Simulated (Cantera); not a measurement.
# Premixed flame

A freely propagating, adiabatic, planar premixed flame of C2H6 : O2 : N2 = 1 : 2.69 : 10.1 (molar parts), unburnt at 575 K and 0.168 atm; mixture-averaged transport, grid criteria slope 0.08 and curve 0.16, no radiation.

Cantera simulation using GRI-Mech 3.0 (53 species, 325 reactions); the numbers are that mechanism's predictions, not measurements. Burning velocities carry a grid error of a few per cent, more on coarse grids.

```json
[
 {"z (mm)": "-4.65", "T (K)": "575", "u (m/s)": "1.41", "x C2H6": "0.0724", "x O2": "0.195", "x HCO": "<1e-8", "x OH": "<1e-8", "x NO": "<1e-8", "x C2H": "<1e-8"},
 {"z (mm)": "-3.10", "T (K)": "577", "u (m/s)": "1.42", "x C2H6": "0.0721", "x O2": "0.194", "x HCO": "<1e-8", "x OH": "<1e-8", "x NO": "<1e-8", "x C2H": "<1e-8"},
 {"z (mm)": "-2.33", "T (K)": "585", "u (m/s)": "1.45", "x C2H6": "0.0716", "x O2": "0.192", "x HCO": "<1e-8", "x OH": "<1e-8", "x NO": "3.18e-8", "x C2H": "<1e-8"},
 {"z (mm)": "-1.55", "T (K)": "648", "u (m/s)": "1.63", "x C2H6": "0.0692", "x O2": "0.185", "x HCO": "<1e-8", "x OH": "7.26e-7", "x NO": "3.11e-7", "x C2H": "<1e-8"},
 {"z (mm)": "-0.776", "T (K)": "1063", "u (m/s)": "2.77", "x C2H6": "0.0478", "x O2": "0.145", "x HCO": "2.41e-6", "x OH": "4.14e-5", "x NO": "3.57e-6", "x C2H": "<1e-8"},
 {"z (mm)": "-0.388", "T (K)": "1468", "u (m/s)": "3.94", "x C2H6": "0.0186", "x O2": "0.0994", "x HCO": "4.68e-5", "x OH": "0.000344", "x NO": "8.61e-6", "x C2H": "1.75e-7"},
 {"z (mm)": "0", "T (K)": "1828", "u (m/s)": "5.03", "x C2H6": "0.00125", "x O2": "0.0521", "x HCO": "0.000118", "x OH": "0.00200", "x NO": "1.80e-5", "x C2H": "5.01e-6"},
 {"z (mm)": "0.388", "T (K)": "2004", "u (m/s)": "5.54", "x C2H6": "8.91e-6", "x O2": "0.0235", "x HCO": "4.90e-5", "x OH": "0.00479", "x NO": "3.30e-5", "x C2H": "7.18e-6"},
 {"z (mm)": "0.776", "T (K)": "2054", "u (m/s)": "5.67", "x C2H6": "1.76e-8", "x O2": "0.0114", "x HCO": "8.17e-6", "x OH": "0.00664", "x NO": "4.72e-5", "x C2H": "1.76e-6"},
 {"z (mm)": "1.55", "T (K)": "2073", "u (m/s)": "5.70", "x C2H6": "<1e-8", "x O2": "0.00514", "x HCO": "1.40e-7", "x OH": "0.00752", "x NO": "6.17e-5", "x C2H": "2.76e-8"},
 {"z (mm)": "3.10", "T (K)": "2085", "u (m/s)": "5.71", "x C2H6": "<1e-8", "x O2": "0.00385", "x HCO": "4.12e-8", "x OH": "0.00747", "x NO": "6.89e-5", "x C2H": "<1e-8"},
 {"z (mm)": "6.20", "T (K)": "2097", "u (m/s)": "5.74", "x C2H6": "<1e-8", "x O2": "0.00351", "x HCO": "3.87e-8", "x OH": "0.00729", "x NO": "7.29e-5", "x C2H": "<1e-8"},
 {"z (mm)": "12.4", "T (K)": "2117", "u (m/s)": "5.78", "x C2H6": "<1e-8", "x O2": "0.00312", "x HCO": "3.53e-8", "x OH": "0.00698", "x NO": "7.91e-5", "x C2H": "<1e-8"}
]
```
x: mole fraction of selected species; z is measured from the peak of heat release.

- laminar burning velocity = 141 cm/s
- thermal thickness = 1.55 mm
- peak x(HCO) = 0.000118
- peak x(OH) = 0.00755
- peak x(C2H) = 8.37e-6
- grid points = 159
